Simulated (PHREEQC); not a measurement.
**Leach liquor: speciation**

A solution holds 0.11 mol/kgw HCl, 0.21 mol/kgw Li2SO4 and 0.0051 mol/kgw Fe2(SO4)3, at 20 °C. Closed to the air; pH follows from the charge balance.

Equilibrium calculation in PHREEQC: ion-association model, phreeqc.dat.

Q: Give the saturation index SI = log(IAP/K) of Goethite (FeOOH), Fe(OH)3(a) (Fe(OH)3), Hematite (Fe2O3), before anything precipitates. Which could form?

A: Goethite +0.74; Fe(OH)3(a) -4.97; Hematite +3.48. Supersaturated: Goethite, Hematite. (pH 1.54.)
